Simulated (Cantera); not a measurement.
A closed system holds: 1 mol acetone, 1.7 mol H2O, 0.63 mol O2, held at 2075 K and 56.3 Torr.

Cantera equilibrium calculation (NASA polynomials, part measured and part estimated; ideal gas, pure solids and liquids). Candidate condensed phases: C, C6H6, C7H8, C8H18, H2O; 110 gas species. The feed counts by its element totals alone. Equilibrium is a limit: real reactors are often held back by kinetics, nucleation or transport.

Base state: H2 0.497, CO 0.372, H2O 0.108, CO2 0.0166, H 0.00686, OH 0.000169 (mole fractions); condensed: gas only.

Q: What changes in the equilibrium state with this change: acetone replaced by C2H5OH?

A: 
```csv
species,before,after
H2,0.497,0.437
CO,0.372,0.265
H2O,0.108,0.259
CO2,0.0166,0.0324
OH,0.000169,0.000435
H,0.00686,0.00643
```
